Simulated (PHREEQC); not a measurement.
Part of a PHREEQC output (ion-association model, phreeqc.dat) (species under 1e-09 mol/kgw left out):

```
Initial solution 1.

-----------------------------Solution composition------------------------------

	Elements           Molality       Moles

	F                 6.158e-03   6.158e-03
	N(-3)             8.600e-05   8.600e-05
	Na                3.800e-03   3.800e-03
	Si                4.300e-05   4.300e-05

----------------------------Description of solution----------------------------

                                       pH  =   3.659      Charge balance
                                       pe  =   4.000
    Specific Conductance (µS/cm,  48°C)  = 746
                        Density (g/cm³)  =   0.98911
                               Volume (L)  =   1.01123
                        Activity of water  =   1.000
                 Ionic strength (mol/kgw)  =   4.140e-03
                       Mass of water (kg)  =   1.000e+00
                 Total alkalinity (eq/kg)  =  -2.272e-03
                       Temperature (°C)  =  48.00
                  Electrical balance (eq)  =  -2.953e-15
 Percent error, 100*(Cat-|An|)/(Cat+|An|)  =  -0.00
                               Iterations  =  15
                                  Total H  = 1.110150e+02
                                  Total O  = 5.550628e+01

----------------------------Distribution of species----------------------------

                                               Log       Log       Log    mole V
   Species          Molality    Activity  Molality  Activity     Gamma  cm³/mol

   H+              2.344e-04   2.194e-04    -3.630    -3.659    -0.029      0.00
   H2O             5.551e+01   9.998e-01     1.744    -0.000     0.000     18.22
F             6.158e-03
   F-              4.025e-03   3.740e-03    -2.395    -2.427    -0.032     -1.43
   HF              1.894e-03   1.896e-03    -2.723    -2.722     0.000     13.28
   HF2-            3.291e-05   3.060e-05    -4.483    -4.514    -0.032     22.64
   SiF6-2          2.759e-05   2.075e-05    -4.559    -4.683    -0.124     43.27
   NaF             7.589e-06   7.596e-06    -5.120    -5.119     0.000      7.92
N(-3)         8.600e-05
   NH4+            8.600e-05   7.979e-05    -4.066    -4.098    -0.033     18.32
Na            3.800e-03
   Na+             3.792e-03   3.530e-03    -2.421    -2.452    -0.031     -0.53
   NaF             7.589e-06   7.596e-06    -5.120    -5.119     0.000      7.92
Si            4.300e-05
   SiF6-2          2.759e-05   2.075e-05    -4.559    -4.683    -0.124     43.27
   H4SiO4          1.541e-05   1.542e-05    -4.812    -4.812     0.000     50.60

------------------------------Saturation indices-------------------------------

  Phase               SI** log IAP   log K(321 K,   1 atm)

  Chalcedony       -1.51     -4.81   -3.30  SiO2
  H2(g)           -15.42    -18.56   -3.14  H2
  H2O(g)           -0.96     -0.00    0.96  H2O
  NH3(g)          -10.39     -9.03    1.36  NH3
  O2(g)           -45.35    -48.37   -3.02  O2
  Quartz           -1.15     -4.81   -3.67  SiO2
  SiO2(a)          -2.28     -4.81   -2.54  SiO2

**For a gas, SI = log10(fugacity). Fugacity = pressure * phi / 1 atm.
  For ideal gases, phi = 1.
```

What share of the F does its main species hold, and what mean charge does dissolved F carry?

F- holds 65 % of the F; over all its species the charge per F is -0.67.

Precipitation was switched off in this run. Away from 25 °C the constants follow the database's enthalpies or fits; those with neither stay at their 25 °C values. SiF6-2 is the database's only silicon fluoride. Rows of some solids may be left out of the saturation table. The pe isn't typed and stays at its default of 4, so the indices of metals, sulfur and redox gases mean little. Solids whose constants lack an enthalpy keep their 25 °C log K in the table.
